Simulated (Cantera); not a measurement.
# Stirred combustor or abatement burner

A perfectly stirred reactor is fed with 5.27 % C2H6, 19.8 % O2, 74.9 % N2, at 5.50 bar; it is adiabatic with a 823 K inlet, and is followed from long to short residence time, starting on the burning branch (τ in s: 0.07, 0.021, 0.0062, 0.0018, 0.00055, 0.00016, 4.9e-05, 1.5e-05, 4.4e-06).

Cantera simulation using GRI-Mech 3.0 (53 species, 325 reactions); the numbers are that mechanism's predictions, not measurements.

| τ (s) | T (K) | x C2H6 | x O2 | x N2O | x HCO | x CH2 | x CO2 | x H2 |
|---|---|---|---|---|---|---|---|---|
| 0.070 | 2520 | 2.73e-8 | 0.0162 | 7.95e-7 | 1.15e-8 | 2.05e-8 | 0.0892 | 0.00325 |
| 0.021 | 2520 | 9.02e-8 | 0.0167 | 8.11e-7 | 2.38e-8 | 6.72e-8 | 0.0891 | 0.00329 |
| 0.0062 | 2517 | 3.01e-7 | 0.0176 | 8.31e-7 | 6.56e-8 | 2.18e-7 | 0.0885 | 0.00342 |
| 0.0018 | 2502 | 1.02e-6 | 0.0192 | 8.34e-7 | 2.09e-7 | 6.70e-7 | 0.0868 | 0.00384 |
| 0.00055 | 2463 | 3.27e-6 | 0.0217 | 8.11e-7 | 6.51e-7 | 1.74e-6 | 0.0830 | 0.00484 |
| 0.00016 | 2389 | 1.07e-5 | 0.0255 | 7.49e-7 | 2.15e-6 | 4.12e-6 | 0.0763 | 0.00667 |
| 4.9e-5 | 2291 | 3.34e-5 | 0.0304 | 6.61e-7 | 6.90e-6 | 9.12e-6 | 0.0678 | 0.00886 |
| 1.5e-5 | 2168 | 0.000120 | 0.0387 | 5.48e-7 | 2.27e-5 | 2.25e-5 | 0.0552 | 0.0111 |
| 4.4e-6 | 823 | 0.0527 | 0.198 | <1e-12 | <1e-12 | <1e-12 | <1e-12 | <1e-12 |
x: mole fraction; the columns are a selection and need not sum to one.
